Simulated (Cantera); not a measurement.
## Reactions in the system B-H-O

Cantera with NASA thermochemical tables; ideal gases at 1 bar, condensed phases pure. Values are per mole of reaction as written; species without (g) are pure solids or liquids, kept so even where they would boil at 1 bar.

2 O(g) + H2O2(g) + 2 B = 2 HBO2(g)

```
T (K)  ΔH° (kJ)  ΔS° (J/K)  ΔG° (kJ)  log10 K  condensed phases
-----  --------  ---------  --------  -------  ----------------
300     -1483.4      -89.0   -1456.7   253.62              B(s)
1123    -1502.8     -120.8   -1367.1    63.59              B(s)
1323    -1506.9     -124.2   -1342.6    53.01              B(s)
1523    -1510.9     -127.0   -1317.4    45.18              B(s)
1723    -1514.9     -129.5   -1291.8    39.16              B(s)
1923    -1519.0     -131.7   -1265.6    34.38              B(s)
2123    -1523.1     -133.8   -1239.1    30.49              B(s)
2323    -1527.5     -135.7   -1212.1    27.26              B(s)
2523    -1632.7     -180.5   -1177.4    24.38              B(l)
```
